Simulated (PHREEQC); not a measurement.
PHREEQC input (ion-association model, phreeqc.dat):

```
SOLUTION 1
  temp 35
  units mmol/kgw
  pH 7 charge
  F 70.92
  Na 0.32
  Si 4.1
  N(-3) 8.2
  P 49
END
```

Output (species under 1e-10 mol/kgw left out):

```
Initial solution 1.

-----------------------------Solution composition------------------------------

	Elements           Molality       Moles

	F                 7.092e-02   7.092e-02
	N(-3)             8.200e-03   8.200e-03
	Na                3.200e-04   3.200e-04
	P                 4.900e-02   4.900e-02
	Si                4.100e-03   4.100e-03

----------------------------Description of solution----------------------------

                                       pH  =   1.816      Charge balance
                                       pe  =   4.000
    Specific Conductance (µS/cm,  35°C)  = 8112
                        Density (g/cm³)  =   0.99747
                               Volume (L)  =   1.00902
                        Activity of water  =   0.998
                 Ionic strength (mol/kgw)  =   3.015e-02
                       Mass of water (kg)  =   1.000e+00
                 Total alkalinity (eq/kg)  =  -1.114e-01
                       Temperature (°C)  =  35.00
                  Electrical balance (eq)  =  -1.717e-16
 Percent error, 100*(Cat-|An|)/(Cat+|An|)  =  -0.00
                               Iterations  =  15
                                  Total H  = 1.112382e+02
                                  Total O  = 5.570222e+01

----------------------------Distribution of species----------------------------

                                               Log       Log       Log    mole V
   Species          Molality    Activity  Molality  Activity     Gamma  cm³/mol

   H+              1.753e-02   1.528e-02    -1.756    -1.816    -0.059      0.00
   H2O             5.551e+01   9.979e-01     1.744    -0.001     0.000     18.12
F             7.092e-02
   HF              4.374e-02   4.404e-02    -1.359    -1.356     0.003     12.90
   SiF6-2          4.100e-03   2.150e-03    -2.387    -2.667    -0.280     43.58
   F-              1.901e-03   1.599e-03    -2.721    -2.796    -0.075     -1.15
   HF2-            3.407e-04   2.885e-04    -3.468    -3.540    -0.072     22.55
   NaF             2.484e-07   2.501e-07    -6.605    -6.602     0.003      7.59
N(-3)         8.200e-03
   NH4+            8.200e-03   6.839e-03    -2.086    -2.165    -0.079     18.31
   NH3             5.011e-10   5.046e-10    -9.300    -9.297     0.003     24.72
Na            3.200e-04
   Na+             3.198e-04   2.718e-04    -3.495    -3.566    -0.071     -0.83
   NaF             2.484e-07   2.501e-07    -6.605    -6.602     0.003      7.59
P             4.900e-02
   H3PO4           3.340e-02   3.363e-02    -1.476    -1.473     0.003     47.88
   H2PO4-          1.560e-02   1.332e-02    -1.807    -1.876    -0.069     33.14
   HPO4-2          1.089e-07   5.711e-08    -6.963    -7.243    -0.280      6.89
Si            4.100e-03
   SiF6-2          4.100e-03   2.150e-03    -2.387    -2.667    -0.280     43.58
   H4SiO4          3.736e-09   3.762e-09    -8.428    -8.425     0.003     51.34

------------------------------Saturation indices-------------------------------

  Phase               SI** log IAP   log K(308 K,   1 atm)

  Chalcedony       -4.98     -8.42   -3.44  SiO2
  H2(g)           -11.70    -14.82   -3.12  H2
  H2O(g)           -1.26     -0.00    1.26  H2O
  NH3(g)          -10.89     -9.30    1.60  NH3
  O2(g)           -56.66    -59.61   -2.96  O2
  Quartz           -4.58     -8.42   -3.84  SiO2
  SiO2(a)          -5.79     -8.42   -2.63  SiO2

**For a gas, SI = log10(fugacity). Fugacity = pressure * phi / 1 atm.
  For ideal gases, phi = 1.
```

Precipitation was switched off in this run. SiF6-2 is the database's only silicon fluoride. Rows of some solids may be left out of the saturation table. The pe isn't typed and stays at its default of 4, so the indices of metals, sulfur and redox gases mean little. The printed conductance leaves out ions that have no diffusion coefficient in the database. Solids whose constants lack an enthalpy keep their 25 °C log K in the table.
